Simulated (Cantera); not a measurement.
Charge: 1 mol TiO2, 1.6 mol C, 0.69 mol N2, a varied amount of CH4, at 1.00 Torr.

Method: chemical equilibrium by Gibbs-energy minimisation in Cantera with the NASA 1993 tables (ideal gas, pure condensed phases). Candidate condensed phases: C, C6H6, C7H8, C8H18, H2O, Ti, TiC, TiN, TiO, TiO2, Ti2O3, Ti3O5, Ti4O7; 139 gas species. Mutual solubility and eutectic melting of coexisting phases are not modelled. TiN, TiC: taken at fixed stoichiometry. Condensed phases not in the tables: solid solutions among these carbides, nitrides and lower oxides. Rates play no part.

Problem. What condenses at these points (T in °C, n(CH4) in mol): (1325, 0.85); (1850, 2.3); (2075, 1); (1700, 1.5); (1550, 1.3); (2150, 2.8)?

Solution. 
| T (°C) | n(CH4) in mol | condensed phases | Ti condensed (%) |
|---|---|---|---|
| 1325 | 0.85 | TiC + TiN | 100.0 |
| 1850 | 2.3 | C + TiC | 100.0 |
| 2075 | 1 | TiC | 62.3 |
| 1700 | 1.5 | C + TiC | 100.0 |
| 1550 | 1.3 | TiC + TiN | 100.0 |
| 2150 | 2.8 | C + TiC | 99.5 |
